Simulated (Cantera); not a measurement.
Input: 1 mol HMDSO, 2.5 mol O2, a varied amount of H2, 0.28 mol CO2, equilibrated at 0.390 Torr.

Method: chemical equilibrium by Gibbs-energy minimisation in Cantera with the NASA 1993 tables (ideal gas, pure condensed phases). Candidate condensed phases: C, C6H6, C7H8, C8H18, H2O, Si, SiC, SiO2; 123 gas species. The feed counts by its element totals alone. Mutual solubility and eutectic melting of coexisting phases are not modelled. The tables hold silica as quartz up to 1696 K and as liquid above; real silica turns to tridymite and cristobalite and melts near 1996 K. The numbers say what is thermodynamically allowed, not how fast it happens.

Task: What condenses at these points (T in °C, n(H2) in mol): (952, 37); (902, 37); (852, 17); (852, 8); (927, 25); (802, 37)?

Result: 
```csv
T (°C),n(H2) in mol,condensed phases,Si condensed (%)
952,37,SiC + SiO2,99.7
902,37,C + SiC + SiO2,100.0
852,17,C + SiO2,100.0
852,8,C + SiO2,100.0
927,25,C + SiC + SiO2,99.9
802,37,C + SiO2,100.0
```
